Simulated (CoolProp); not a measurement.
A single-stage vapour-compression cycle with the fluid: evaporating at 322.15 K (dew point), condensing at 365.15 K (bubble point), superheat 2 K, subcooling 2 K, compressor efficiency 0.75, no pressure losses. The same conditions are run with several fluids, on thermodynamics alone (safety and materials aside).

The numbers come from the reference Helmholtz-energy equation of state of each fluid (c-C4F8 (RC318): Platzer 1990; chlorine: Thol 2021; diethyl ether: Thol 2014; trans-2-butene: Lemmon 2005; R114: Platzer 1990; R236FA: Pan 2012) in CoolProp. The equations of Platzer and Polt are older, rougher fits.

| fluid | cooling COP | pressure ratio | discharge temperature (K) | refrigerating effect (kJ/kg) | volumetric capacity (kJ/m³) |
|---|---|---|---|---|---|
| c-C4F8 (RC318) | 3.15 | 2.76 | 365.2 | 42.4 | 2370 |
| chlorine | (withheld) | 2.39 | 419.1 | 183 | 8080 |
| diethyl ether | 4.57 | (withheld) | 365.2 | 246 | 1190 |
| trans-2-butene | (withheld) | 2.73 | 369.5 | 251 | (withheld) |
| R114 | 4.13 | 2.77 | 365.1 | 75.1 | 2340 |
| R236FA | (withheld) | (withheld) | 365.1 | 75.8 | 2850 |

**Question.** Complete the blanks.

**Answer.** 
- chlorine, cooling COP: 4.47
- diethyl ether, pressure ratio: 3.28
- trans-2-butene, cooling COP: 4.45
- trans-2-butene, volumetric capacity (kJ/m³): 2770
- R236FA, cooling COP: 3.81
- R236FA, pressure ratio: 2.88

The compression ends wet for: c-C4F8 (RC318); diethyl ether; R114; R236FA.
